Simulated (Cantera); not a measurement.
Charge: 1 mol Si3N4, 0.036 mol C, 0.49 mol N2, 0.099 mol Si.

Cantera equilibrium calculation (NASA polynomials, part measured and part estimated; ideal gas, pure solids and liquids). Candidate condensed phases: C, Si, SiC, Si3N4; 20 gas species. Mutual solubility and eutectic melting of coexisting phases are not modelled. Kinetics and transport are ignored.

Stable condensed phases, one row left out:

```
T in °C \ P in Pa
               1     5.6      32     180    1000    5600   32000  180000 1000000
   2177        A       A       A       A       B       C       C       C       C
   2102        A       A       A       A       B       C       C       C       C
   2027        A       A       A       B       C       C       C       C       D
   1877        A       A       A       C       C       C       C       D       D
   1802        A       A       B       C       C       C       C       D       D
   1727        A       A       C       C       C       C       D       D       D
   1652        A       C       C       C       C       C       D       D       E
   1577        A       C       C       C       C       D       D       D       E
   1502        C       C       C       C       D       D       D       D       E
```

A: gas only; B: Si; C: Si + SiC; D: SiC + Si3N4; E: C + Si3N4.

Problem. Give the row for 1952 °C.

Solution. 1: gas only; 5.6: gas only; 32: gas only; 180: Si; 1000: Si + SiC; 5600: Si + SiC; 32000: Si + SiC; 180000: Si + SiC; 1000000: SiC + Si3N4.
